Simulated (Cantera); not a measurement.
An adiabatic, constant-pressure homogeneous reactor starts with CH4 : O2 : N2 = 1 : 1.82 : 6.84 (molar parts), equivalence ratio 1.1, at 1450 K and 750 Torr. Integrator tolerance rtol = 1e-08.

Computed with Cantera and GRI-Mech 3.0 (53 species, 325 reactions).

Question: What does this change do: O2 1.82 to 0.85 parts?

Answer: 
| quantity | before | after |
|---|---|---|
| time of steepest temperature rise | 2.07 ms | 6.13 ms |
| temperature at 0.400 s | 2733 K | 2013 K |
| equilibrium temperature | 2733 K | 2013 K |
| x(CH4) at 0.400 s | <1e-12 (gas-phase equilibrium <1e-12) | 2.03e-10 (gas-phase equilibrium 1.86e-10) |
| x(O2) at 0.400 s | 0.0119 (gas-phase equilibrium 0.0119) | 1.99e-8 (gas-phase equilibrium 2.00e-8) |
| x(H2O2) at 0.400 s | 1.93e-7 (gas-phase equilibrium 1.93e-7) | 1.70e-11 (gas-phase equilibrium 1.70e-11) |
| x(CH2O) at 0.400 s | 4.93e-10 (gas-phase equilibrium 4.93e-10) | 5.30e-9 (gas-phase equilibrium 5.30e-9) |
| x(CO2) at 0.400 s | 0.0479 (gas-phase equilibrium 0.0479) | 0.00887 (gas-phase equilibrium 0.00887) |
| x(C2H6) at 0.400 s | <1e-12 (gas-phase equilibrium <1e-12) | <1e-12 (gas-phase equilibrium <1e-12) |

Question: What does this change do: pressure from 750 Torr to 2930 Torr?

Answer: 
```csv
quantity,before,after
time of steepest temperature rise,2.07 ms,0.720 ms
temperature at 0.400 s,2733 K,2827 K
equilibrium temperature,2733 K,2827 K
x(CH4) at 0.400 s,<1e-12 (gas-phase equilibrium <1e-12),<1e-12 (gas-phase equilibrium <1e-12)
x(O2) at 0.400 s,0.0119 (gas-phase equilibrium 0.0119),0.00914 (gas-phase equilibrium 0.00914)
x(H2O2) at 0.400 s,1.93e-7 (gas-phase equilibrium 1.93e-7),4.11e-7 (gas-phase equilibrium 4.11e-7)
x(CH2O) at 0.400 s,4.93e-10 (gas-phase equilibrium 4.93e-10),1.58e-9 (gas-phase equilibrium 1.58e-9)
x(CO2) at 0.400 s,0.0479 (gas-phase equilibrium 0.0479),0.0519 (gas-phase equilibrium 0.0519)
x(C2H6) at 0.400 s,<1e-12 (gas-phase equilibrium <1e-12),<1e-12 (gas-phase equilibrium <1e-12)
```
